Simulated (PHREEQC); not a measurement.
Part of a PHREEQC output (ion-association model, phreeqc.dat) (species under 1e-09 mol/kgw left out):

```
Initial solution 1.

-----------------------------Solution composition------------------------------

	Elements           Molality       Moles

	C(4)              2.900e-03   2.900e-03
	K                 1.900e-02   1.900e-02

----------------------------Description of solution----------------------------

                                       pH  =  12.052      Charge balance
                                       pe  =   4.000
    Specific Conductance (µS/cm,  25°C)  = 3977
                        Density (g/cm³)  =   0.99807
                               Volume (L)  =   1.00307
                        Activity of water  =   0.999
                 Ionic strength (mol/kgw)  =   2.186e-02
                       Mass of water (kg)  =   1.000e+00
                 Total alkalinity (eq/kg)  =   1.900e-02
                       Total CO2 (mol/kg)  =   2.900e-03
                       Temperature (°C)  =  25.00
                  Electrical balance (eq)  =  -2.602e-16
 Percent error, 100*(Cat-|An|)/(Cat+|An|)  =  -0.00
                               Iterations  =   9
                                  Total H  = 1.110257e+02
                                  Total O  = 5.552815e+01

----------------------------Distribution of species----------------------------

                                               Log       Log       Log    mole V
   Species          Molality    Activity  Molality  Activity     Gamma  cm³/mol

   OH-             1.324e-02   1.141e-02    -1.878    -1.943    -0.064     -3.98
   H2O             5.551e+01   9.994e-01     1.744    -0.000     0.000     18.07
C(4)          2.900e-03
   CO3-2           2.864e-03   1.652e-03    -2.543    -2.782    -0.239     -4.82
   HCO3-           3.584e-05   3.123e-05    -4.446    -4.505    -0.060     24.84
K             1.900e-02
   K+              1.900e-02   1.639e-02    -1.721    -1.785    -0.064      9.11

------------------------------Saturation indices-------------------------------

  Phase               SI** log IAP   log K(298 K,   1 atm)

  CO2(g)           -8.74    -10.21   -1.47  CO2
  H2(g)           -32.15    -35.25   -3.10  H2
  H2O(g)           -1.50     -0.00    1.50  H2O
  O2(g)           -18.98    -21.87   -2.89  O2

**For a gas, SI = log10(fugacity). Fugacity = pressure * phi / 1 atm.
  For ideal gases, phi = 1.
```

**Question.** What share of the C does its main species hold, and what mean charge does dissolved C carry?

**Answer.** CO3-2 holds 99 % of the C; over all its species the charge per C is -1.99.

This is a speciation only: nothing precipitates in the calculation. Complexes and solids missing from the database can't appear. Rows of some solids may be left out of the saturation table. The pe isn't typed and stays at its default of 4, so the indices of metals, sulfur and redox gases mean little.
